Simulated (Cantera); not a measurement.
A Cantera script and what it prints.

```python
import numpy as np
import cantera as ct

gas_names = """
    O3 N
""".split()
cond_names = """
    Si3N4(a) Si2N2O(s)
""".split()


# ... load() reads the species with a 1 bar reference pressure and builds the phases ...
species = {s.name: s for s in load("nasa_gas.yaml", gas_names) + load("nasa_condensed.yaml", cond_names)}
# Each term lists the table entries of one substance; the one whose range holds T is used.
reactions = {
    '2 Si3N4 + O3(g) = 2 N(g) + 3 Si2N2O':
        [(-2, ['Si3N4(a)']), (-1, ['O3']), (2, ['N']), (3, ['Si2N2O(s)'])],
}


def pick(names, T):
    return next(species[n] for n in names if species[n].thermo.min_temp <= T <= species[n].thermo.max_temp)


results = []
for label, terms in reactions.items():
    print(label)
    print("     T/K   dH/kJ  dS/(J/K)   dG/kJ   log10 K")
    for T in [300, 850, 925, 1000, 1075, 1150, 1225, 1300, 1375, 1450, 1525, 1600]:
        used = [(nu, pick(names, T)) for nu, names in terms]
        dH = sum(nu * s.thermo.h(T) for nu, s in used) / 1e6
        dS = sum(nu * s.thermo.s(T) for nu, s in used) / 1e3
        dG = dH - T * dS / 1e3
        logK = -dG * 1e6 / (ct.gas_constant * T * np.log(10))
        results.append((label, T, dH, dS, dG, logK, [s.name for _, s in used]))
        print(f"{T:8g} {dH:8.1f} {dS:8.1f} {dG:8.1f} {logK:8.2f}")
```

Output:

```
2 Si3N4 + O3(g) = 2 N(g) + 3 Si2N2O
     T/K   dH/kJ  dS/(J/K)   dG/kJ   log10 K
     300   -549.3    -20.1   -543.3    94.59
     850   -524.8     24.0   -545.2    33.51
     925   -522.6     26.5   -547.1    30.90
    1000   -520.7     28.5   -549.2    28.69
    1075   -518.9     30.2   -551.4    26.79
    1150   -517.5     31.5   -553.7    25.15
    1225   -516.2     32.6   -556.1    23.71
    1300   -515.2     33.4   -558.6    22.44
    1375   -514.3     34.0   -561.1    21.32
    1450   -513.6     34.5   -563.7    20.31
    1525   -513.0     34.9   -566.3    19.40
    1600   -512.5     35.3   -568.9    18.57
```

Source: NASA polynomial tables (part measured, part estimated), evaluated in Cantera. Condensed species are held in their standard states even where they would react or evaporate.
